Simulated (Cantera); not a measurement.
Mixture: C2H4 : O2 : N2 = 1 : 2.14 : 8.06 (molar parts), at 0.350 bar, adiabatic and at constant pressure. Ignition delay is the time to a rise of 400 K.

Detailed kinetics in Cantera: GRI-Mech 3.0 (53 species, 325 reactions). GRI-Mech 3.0 was tuned for natural gas; its chemistry of ethylene as a main component is partial and can be far from experiment. Where the delays flatten at high temperature, the 400 K rule measures the pace of heat release, not the induction time.

```tsv
quantity	before	after
delay at 1200 K	0.571 ms	0.671 ms
delay at 1300 K	0.220 ms	0.245 ms
delay at 1400 K	0.122 ms	0.135 ms
delay at 1500 K	78.3 µs	87.2 µs
delay at 1600 K	54.7 µs	61.6 µs
apparent activation energy between 1550 and 1650 K	70 kJ/mol	67 kJ/mol
```

Problem. What was changed between the two runs?
A) pressure from 0.350 bar to 10.0 bar
B) pressure from 0.350 bar to 2.30 bar
C) O2 2.14 to 1.6 parts
D) pressure from 0.350 bar to 1.00 bar

Solution. C, O2 2.14 to 1.6 parts
